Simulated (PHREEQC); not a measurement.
0.023 mol of Quartz (SiO2) reacts with 1 kg of water at 80 °C by the database's rate law, with 0.86 m² per mol, salt factor 1. Oxygen alone is held at its pressure in air (log pO2 = -0.68). The system is closed to CO2. Precipitation was switched off in this run.

Base run: PHREEQC, ion-association model, phreeqc.dat. Each further column changes one thing. The table gives dissolved Si (mol/kgw).

```csv
time (s),base,surface area ten times larger,temperature from 80 to 95 °C
2500000,2.87e-7,2.86e-6,9.98e-7
5000000,5.73e-7,5.70e-6,2.00e-6
1.00e7,1.15e-6,1.13e-5,3.99e-6
1.25e7,1.43e-6,1.41e-5,4.98e-6
1.50e7,1.72e-6,1.69e-5,5.97e-6
2.00e7,2.29e-6,2.24e-5,7.95e-6
2.25e7,2.57e-6,2.51e-5,8.93e-6
2.75e7,3.14e-6,3.06e-5,1.09e-5
3.00e7,3.43e-6,3.32e-5,1.19e-5
3.25e7,3.71e-6,3.59e-5,1.29e-5
3.75e7,4.28e-6,4.12e-5,1.48e-5
4.00e7,4.56e-6,4.38e-5,1.58e-5
```

At this temperature some constants are extrapolated from 25 °C, and those without enthalpy data are left unchanged.
